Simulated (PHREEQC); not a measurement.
Solution (42 °C): 0.012 mol NaHCO3, 0.028 mol Na2HPO4 and 4.9e-05 mol NaCl per kg of water. Closed to the air; pH follows from the charge balance.

Model: ion-association model, wateq4f.dat, run in PHREEQC.

No solid was allowed to form.

Question: Estimate the pH, ionic strength.

Answer: pH 8.42; ionic strength 0.0926 mol/kgw.

Question: In which forms is P present?

Answer: HPO4-2 93 %, NaHPO4- 4.5 %, H2PO4- 2.5 % of the P.

Complexes and solids missing from the database can't appear. H3PO4, which wateq4f.dat lacks, is added to it with the constant of phreeqc.dat. Away from 25 °C the constants follow the database's enthalpies or fits; those with neither stay at their 25 °C values.
